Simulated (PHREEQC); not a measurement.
PHREEQC input (ion-association model, phreeqc.dat):

```
SOLUTION 1
  temp 25
  pressure 100
  units mol/kgw
  pH 7 charge
  P 0.130038
  Na 0.130076
END
```

Output (species under 1e-10 mol/kgw left out):

```
Initial solution 1.

-----------------------------Solution composition------------------------------

	Elements           Molality       Moles

	Na                1.301e-01   1.301e-01
	P                 1.300e-01   1.300e-01

----------------------------Description of solution----------------------------

                                       pH  =   4.435      Charge balance
                                       pe  =   4.000
    Specific Conductance (µS/cm,  25°C)  = 8727
                        Density (g/cm³)  =   1.01279
                               Volume (L)  =   1.00278
                        Activity of water  =   0.996
                 Ionic strength (mol/kgw)  =   1.306e-01
                       Mass of water (kg)  =   1.000e+00
                 Total alkalinity (eq/kg)  =   3.800e-05
                       Temperature (°C)  =  25.00
                           Pressure (atm)  = 100.00
                  Electrical balance (eq)  =   1.211e-09
 Percent error, 100*(Cat-|An|)/(Cat+|An|)  =   0.00
                               Iterations  =   9
                                  Total H  = 1.112725e+02
                                  Total O  = 5.602637e+01

----------------------------Distribution of species----------------------------

                                               Log       Log       Log    mole V
   Species          Molality    Activity  Molality  Activity     Gamma  cm³/mol

   H+              4.510e-05   3.677e-05    -4.346    -4.435    -0.089      0.00
   OH-             4.026e-10   2.987e-10    -9.395    -9.525    -0.130     -3.30
   H2O             5.551e+01   9.956e-01     1.744    -0.002     0.000     17.99
Na            1.301e-01
   Na+             1.300e-01   1.003e-01    -0.886    -0.999    -0.113     -0.73
   NaHPO4-         4.090e-05   3.162e-05    -4.388    -4.500    -0.112     42.70
P             1.300e-01
   H2PO4-          1.290e-01   9.970e-02    -0.890    -1.001    -0.112     33.52
   HPO4-2          5.382e-04   1.864e-04    -3.269    -3.729    -0.460      8.29
   H3PO4           4.960e-04   5.112e-04    -3.304    -3.291     0.013     46.95
   NaHPO4-         4.090e-05   3.162e-05    -4.388    -4.500    -0.112     42.70

------------------------------Saturation indices-------------------------------

  Phase               SI** log IAP   log K(298 K, 100 atm)

  H2(g)           -16.92    -20.07   -3.15  H2
  H2O(g)           -1.47     -0.00    1.47  H2O
  O2(g)           -49.39    -52.34   -2.95  O2

**For a gas, SI = log10(fugacity). Fugacity = pressure * phi / 1 atm.
  For ideal gases, phi = 1.
```

This is a speciation only: nothing precipitates in the calculation. Complexes and solids missing from the database can't appear. Under pressure, the constants of complexes without a molar volume in the database are unreliable. Rows of some solids may be left out of the saturation table. The pe isn't typed and stays at its default of 4, so the indices of metals, sulfur and redox gases mean little. Solids without a molar volume get a wrong pressure term in the table.
